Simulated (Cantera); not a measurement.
Source: NASA polynomial tables (part measured, part estimated), evaluated in Cantera. Values are per mole of reaction as written; species without (g) are pure solids or liquids, kept so even where they would boil at 1 bar.

Task: Between 848 and 1248 K, where is each reaction favourable under standard conditions?
- SF₆(g) + Ca = CaF₂ + SF₄(g)

Result: 
- SF₆(g) + Ca = CaF₂ + SF₄(g): ΔG° is -803 kJ at 848 K and -822 kJ at 1248 K; it stays negative (K > 1). ΔH° is -766 kJ and ΔS° 45 J/K at 1248 K.
